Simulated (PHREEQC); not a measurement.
PHREEQC input (ion-association model, wateq4f.dat):

```
SOLUTION 1
  temp 25
  units mol/kgw
  pH 7 charge
  Cl 0.00096
  Pb 0.00048
  B 0.0017
  F 0.0068
  N(5) 0.126
  Cu(2) 0.063
END
```

Output (species under 1e-12 mol/kgw left out):

```
Initial solution 1.

-----------------------------Solution composition------------------------------

	Elements           Molality       Moles

	B                 1.700e-03   1.700e-03
	Cl                9.600e-04   9.600e-04
	Cu(2)             6.300e-02   6.300e-02
	F                 6.800e-03   6.800e-03
	N(5)              1.260e-01   1.260e-01
	Pb                4.800e-04   4.800e-04

----------------------------Description of solution----------------------------

                                       pH  =   2.725      Charge balance
                                       pe  =   4.000
                        Activity of water  =   0.997
                 Ionic strength (mol/kgw)  =   1.916e-01
                       Mass of water (kg)  =   1.000e+00
                 Total alkalinity (eq/kg)  =  -6.800e-03
                       Temperature (°C)  =  25.00
                  Electrical balance (eq)  =  -4.164e-12
 Percent error, 100*(Cat-|An|)/(Cat+|An|)  =  -0.00
                               Iterations  =  10
                                  Total H  = 1.110198e+02
                                  Total O  = 5.588705e+01

----------------------------Distribution of species----------------------------

                                               Log       Log       Log    mole V
   Species          Molality    Activity  Molality  Activity     Gamma  cm³/mol

   H+              2.359e-03   1.886e-03    -2.627    -2.725    -0.097      0.00
   OH-             7.448e-12   5.291e-12   -11.128   -11.276    -0.148     (0)
   H2O             5.551e+01   9.966e-01     1.744    -0.001     0.000     18.07
B             1.700e-03
   H3BO3           8.629e-04   9.018e-04    -3.064    -3.045     0.019     (0)
   BF4-            6.617e-04   4.534e-04    -3.179    -3.344    -0.164     (0)
   BF3OH-          1.087e-04   7.445e-05    -3.964    -4.128    -0.164     (0)
   BF2(OH)2-       6.630e-05   4.543e-05    -4.178    -4.343    -0.164     (0)
   BF(OH)3-        4.140e-07   2.836e-07    -6.383    -6.547    -0.164     (0)
   H2BO3-          4.017e-10   2.752e-10    -9.396    -9.560    -0.164     (0)
Cl            9.600e-04
   Cl-             9.065e-04   6.482e-04    -3.043    -3.188    -0.146     (0)
   CuCl+           5.016e-05   3.619e-05    -4.300    -4.441    -0.142     (0)
   PbCl+           3.324e-06   2.487e-06    -5.478    -5.604    -0.126     (0)
   CuCl2           1.206e-08   1.260e-08    -7.919    -7.900     0.019     (0)
   PbCl2           2.445e-09   2.555e-09    -8.612    -8.593     0.019     (0)
   PbCl3-          1.758e-12   1.316e-12   -11.755   -11.881    -0.126     (0)
Cu(2)         6.300e-02
   Cu+2            6.255e-02   2.074e-02    -1.204    -1.683    -0.479     (0)
   CuF+            3.985e-04   2.982e-04    -3.400    -3.526    -0.126     (0)
   CuCl+           5.016e-05   3.619e-05    -4.300    -4.441    -0.142     (0)
   CuOH+           1.519e-07   1.096e-07    -6.818    -6.960    -0.142     (0)
   Cu2(OH)2+2      1.678e-08   5.259e-09    -7.775    -8.279    -0.504     (0)
   CuCl2           1.206e-08   1.260e-08    -7.919    -7.900     0.019     (0)
   Cu(OH)2         1.158e-10   1.211e-10    -9.936    -9.917     0.019     (0)
F             6.800e-03
   HF              2.138e-03   2.234e-03    -2.670    -2.651     0.019     (0)
   F-              1.112e-03   7.900e-04    -2.954    -3.102    -0.148     (0)
   BF4-            6.617e-04   4.534e-04    -3.179    -3.344    -0.164     (0)
   CuF+            3.985e-04   2.982e-04    -3.400    -3.526    -0.126     (0)
   BF3OH-          1.087e-04   7.445e-05    -3.964    -4.128    -0.164     (0)
   BF2(OH)2-       6.630e-05   4.543e-05    -4.178    -4.343    -0.164     (0)
   H2F2            1.245e-05   1.301e-05    -4.905    -4.886     0.019     (0)
   HF2-            9.533e-06   6.772e-06    -5.021    -5.169    -0.148     (0)
   PbF+            1.809e-06   1.354e-06    -5.742    -5.868    -0.126     (0)
   BF(OH)3-        4.140e-07   2.836e-07    -6.383    -6.547    -0.164     (0)
   PbF2            2.090e-08   2.184e-08    -7.680    -7.661     0.019     (0)
   PbF3-           1.670e-10   1.250e-10    -9.777    -9.903    -0.126     (0)
N(5)          1.260e-01
   NO3-            1.258e-01   8.787e-02    -0.900    -1.056    -0.156     (0)
   PbNO3+          1.674e-04   1.253e-04    -3.776    -3.902    -0.126     (0)
Pb            4.800e-04
   Pb+2            3.074e-04   9.637e-05    -3.512    -4.016    -0.504     (0)
   PbNO3+          1.674e-04   1.253e-04    -3.776    -3.902    -0.126     (0)
   PbCl+           3.324e-06   2.487e-06    -5.478    -5.604    -0.126     (0)
   PbF+            1.809e-06   1.354e-06    -5.742    -5.868    -0.126     (0)
   PbF2            2.090e-08   2.184e-08    -7.680    -7.661     0.019     (0)
   PbCl2           2.445e-09   2.555e-09    -8.612    -8.593     0.019     (0)
   PbOH+           1.327e-09   9.932e-10    -8.877    -9.003    -0.126     (0)
   PbF3-           1.670e-10   1.250e-10    -9.777    -9.903    -0.126     (0)
   Pb2OH+3         2.915e-11   2.143e-12   -10.535   -11.669    -1.134     (0)
   PbCl3-          1.758e-12   1.316e-12   -11.755   -11.881    -0.126     (0)

------------------------------Saturation indices-------------------------------

  Phase               SI** log IAP   log K(298 K,   1 atm)

  Atacamite        -5.73      1.61    7.34  Cu2(OH)3Cl
  Cotunnite        -5.62    -10.39   -4.77  PbCl2
  Cu(OH)2          -4.88      3.76    8.64  Cu(OH)2
  Cu2(OH)3NO3      -5.49      3.75    9.24  Cu2(OH)3NO3
  CuF2             -7.27     -7.89   -0.62  CuF2
  CuF2:2H2O        -3.34     -7.89   -4.55  CuF2:2H2O
  H2(g)           -13.45    -16.60   -3.15  H2
  H2O(g)           -1.51     -0.00    1.51  H2O
  Litharge        -11.29      1.43   12.72  PbO
  Massicot        -11.48      1.43   12.91  PbO
  Matlockite       -0.88    -10.31   -9.43  PbClF
  Melanothallite  -11.79     -8.06    3.73  CuCl2
  Minium          -55.95     17.74   73.69  Pb3O4
  O2(g)           -56.29    -59.18   -2.89  O2
  Pb(BO2)2        -12.26     -4.65    7.61  Pb(BO2)2
  Pb(OH)2          -6.72      1.43    8.15  Pb(OH)2
  Pb2O(OH)2       -23.34      2.86   26.20  PbO:Pb(OH)2
  Pb2O3           -44.73     16.31   61.04  Pb2O3
  PbF2             -2.78    -10.22   -7.44  PbF2
  PbMetal         -16.29    -12.02    4.27  Pb
  PbO:0.3H2O      -11.55      1.43   12.98  PbO:0.33H2O
  Plattnerite     -34.42     14.88   49.30  PbO2
  Tenorite         -3.86      3.76    7.62  CuO

**For a gas, SI = log10(fugacity). Fugacity = pressure * phi / 1 atm.
  For ideal gases, phi = 1.
```

This is a speciation only: nothing precipitates in the calculation. Real BF4- forms and hydrolyses slowly; the run takes it at equilibrium. Rows of some solids may be left out of the saturation table. The pe isn't typed and stays at its default of 4, so the indices of metals, sulfur and redox gases mean little.
